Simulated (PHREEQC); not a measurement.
Part of a PHREEQC output (ion-association model, wateq4f.dat) (species under 1e-09 mol/kgw left out):

```
Initial solution 1.

-----------------------------Solution composition------------------------------

	Elements           Molality       Moles

	Ag                1.700e-03   1.700e-03
	Cl                1.500e-03   1.500e-03
	N(5)              1.700e-03   1.700e-03
	Na                1.500e-03   1.500e-03

----------------------------Description of solution----------------------------

                                       pH  =   6.983      Charge balance
                                       pe  =   4.000
                        Activity of water  =   1.000
                 Ionic strength (mol/kgw)  =   2.334e-03
                       Mass of water (kg)  =   1.000e+00
                 Total alkalinity (eq/kg)  =   1.416e-18
                       Temperature (°C)  =  25.00
                  Electrical balance (eq)  =  -1.828e-14
 Percent error, 100*(Cat-|An|)/(Cat+|An|)  =  -0.00
                               Iterations  =   6
                                  Total H  = 1.110124e+02
                                  Total O  = 5.551132e+01

----------------------------Distribution of species----------------------------

                                               Log       Log       Log    mole V
   Species          Molality    Activity  Molality  Activity     Gamma  cm³/mol

   H+              1.092e-07   1.039e-07    -6.962    -6.983    -0.022      0.00
   OH-             1.016e-07   9.631e-08    -6.993    -7.016    -0.023     (0)
   H2O             5.551e+01   9.999e-01     1.744    -0.000     0.000     18.07
Ag            1.700e-03
   Ag+             8.338e-04   7.905e-04    -3.079    -3.102    -0.023     (0)
   AgCl            8.176e-04   8.180e-04    -3.087    -3.087     0.000     (0)
   AgCl2-          4.795e-05   4.546e-05    -4.319    -4.342    -0.023     (0)
   AgNO3           6.523e-07   6.526e-07    -6.186    -6.185     0.000     (0)
   AgCl3-2         3.274e-08   2.646e-08    -7.485    -7.577    -0.093     (0)
   AgOH            7.601e-09   7.605e-09    -8.119    -8.119     0.000     (0)
Cl            1.500e-03
   AgCl            8.176e-04   8.180e-04    -3.087    -3.087     0.000     (0)
   Cl-             5.864e-04   5.558e-04    -3.232    -3.255    -0.023     (0)
   AgCl2-          4.795e-05   4.546e-05    -4.319    -4.342    -0.023     (0)
   AgCl3-2         3.274e-08   2.646e-08    -7.485    -7.577    -0.093     (0)
N(5)          1.700e-03
   NO3-            1.699e-03   1.610e-03    -2.770    -2.793    -0.024     (0)
   AgNO3           6.523e-07   6.526e-07    -6.186    -6.185     0.000     (0)
Na            1.500e-03
   Na+             1.500e-03   1.423e-03    -2.824    -2.847    -0.023     (0)

------------------------------Saturation indices-------------------------------

  Phase               SI** log IAP   log K(298 K,   1 atm)

  Ag2O             -4.82      7.76   12.58  Ag2O
  AgMetal           6.41     -7.10  -13.51  Ag
  Cerargyrite       3.39     -6.36   -9.75  AgCl
  H2(g)           -21.97    -25.12   -3.15  H2
  H2O(g)           -1.51     -0.00    1.51  H2O
  Halite           -7.68     -6.10    1.58  NaCl
  O2(g)           -39.25    -42.15   -2.89  O2

**For a gas, SI = log10(fugacity). Fugacity = pressure * phi / 1 atm.
  For ideal gases, phi = 1.
```

Task: What share of the Cl does its main species hold, and what mean charge does dissolved Cl carry?

Result: AgCl holds 55 % of the Cl; over all its species the charge per Cl is -0.42.

This is a speciation only: nothing precipitates in the calculation. Examples of supersaturated solids here: Cerargyrite. Others may be too. Rows of some solids may be left out of the saturation table. The pe isn't typed and stays at its default of 4, so the indices of metals, sulfur and redox gases mean little.
